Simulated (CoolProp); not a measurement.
A single-stage vapour-compression cycle with the fluid: evaporating at 304.15 K (dew point), condensing at 342.15 K (bubble point), superheat 5 K, subcooling 8 K, compressor efficiency 0.7, no pressure losses. The same conditions are run with several fluids, on thermodynamics alone (safety and materials aside).

The numbers come from the reference Helmholtz-energy equation of state of each fluid (R245fa: Akasaka 2015; 1-butene: Lemmon 2005; R1234ze(Z): Akasaka 2019; R115: Lemmon 2016; R124: de Vries 1995; fluoroethane (R161): Wu 2012) in CoolProp.

| fluid | cooling COP | pressure ratio | discharge temperature (K) | refrigerating effect (kJ/kg) | volumetric capacity (kJ/m³) |
|---|---|---|---|---|---|
| R245fa | … | 3.22 | … | 151 | 1550 |
| 1-butene | 4.96 | 2.64 | 353.3 | … | 2470 |
| R1234ze(Z) | 5.03 | 3.01 | … | … | 1740 |
| R115 | 3.94 | 2.36 | … | 58.5 | 4700 |
| R124 | 4.78 | 2.69 | … | 111 | 3060 |
| fluoroethane (R161) | 4.63 | 2.42 | 366.9 | 264 | 6460 |

### Question
Some entries are withheld; supply them.

### Answer

- R245fa, cooling COP: 4.99
- R245fa, discharge temperature (K): 349.1
- 1-butene, refrigerating effect (kJ/kg): 289
- R1234ze(Z), discharge temperature (K): 355.0
- R1234ze(Z), refrigerating effect (kJ/kg): 167
- R115, discharge temperature (K): 348.8
- R124, discharge temperature (K): 350.8
